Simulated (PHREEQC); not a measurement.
Part of a PHREEQC output (ion-association model, wateq4f.dat) (species under 1e-09 mol/kgw left out):

```
Initial solution 1.

-----------------------------Solution composition------------------------------

	Elements           Molality       Moles

	F                 8.450e-02   8.450e-02
	K                 8.000e-02   8.000e-02
	P                 2.200e-02   2.200e-02

----------------------------Description of solution----------------------------

                                       pH  =   3.514      Charge balance
                                       pe  =   4.000
                        Activity of water  =   0.997
                 Ionic strength (mol/kgw)  =   8.037e-02
                       Mass of water (kg)  =   1.000e+00
                 Total alkalinity (eq/kg)  =  -2.650e-02
                       Temperature (°C)  =  25.00
                  Electrical balance (eq)  =  -2.033e-13
 Percent error, 100*(Cat-|An|)/(Cat+|An|)  =  -0.00
                               Iterations  =   9
                                  Total H  = 1.110829e+02
                                  Total O  = 5.559422e+01

----------------------------Distribution of species----------------------------

                                               Log       Log       Log    mole V
   Species          Molality    Activity  Molality  Activity     Gamma  cm³/mol

   H+              3.670e-04   3.062e-04    -3.435    -3.514    -0.079      0.00
   H2O             5.551e+01   9.969e-01     1.744    -0.001     0.000     18.07
F             8.450e-02
   F-              5.497e-02   4.276e-02    -1.260    -1.369    -0.109     (0)
   HF              1.928e-02   1.964e-02    -1.715    -1.707     0.008     (0)
   HF2-            4.141e-03   3.222e-03    -2.383    -2.492    -0.109     (0)
   H2F2            9.863e-04   1.005e-03    -3.006    -2.998     0.008     (0)
K             8.000e-02
   K+              8.000e-02   6.241e-02    -1.097    -1.205    -0.108     (0)
   KHPO4-          5.241e-07   4.199e-07    -6.281    -6.377    -0.096     (0)
P             2.200e-02
   H2PO4-          2.124e-02   1.702e-02    -1.673    -1.769    -0.096     (0)
   H3PO4           7.530e-04   7.671e-04    -3.123    -3.115     0.008     (0)
   HPO4-2          8.562e-06   3.451e-06    -5.067    -5.462    -0.395     (0)
   KHPO4-          5.241e-07   4.199e-07    -6.281    -6.377    -0.096     (0)

------------------------------Saturation indices-------------------------------

  Phase               SI** log IAP   log K(298 K,   1 atm)

  H2(g)           -15.03    -18.18   -3.15  H2
  H2O(g)           -1.51     -0.00    1.51  H2O
  O2(g)           -53.13    -56.03   -2.89  O2

**For a gas, SI = log10(fugacity). Fugacity = pressure * phi / 1 atm.
  For ideal gases, phi = 1.
```

Problem. What share of the F does its main species hold, and what mean charge does dissolved F carry?

Solution. F- holds 65 % of the F; over all its species the charge per F is -0.70.

This is a speciation only: nothing precipitates in the calculation. Complexes and solids missing from the database can't appear. H3PO4, which wateq4f.dat lacks, is added to it with the constant of phreeqc.dat. Rows of some solids may be left out of the saturation table. The pe isn't typed and stays at its default of 4, so the indices of metals, sulfur and redox gases mean little.
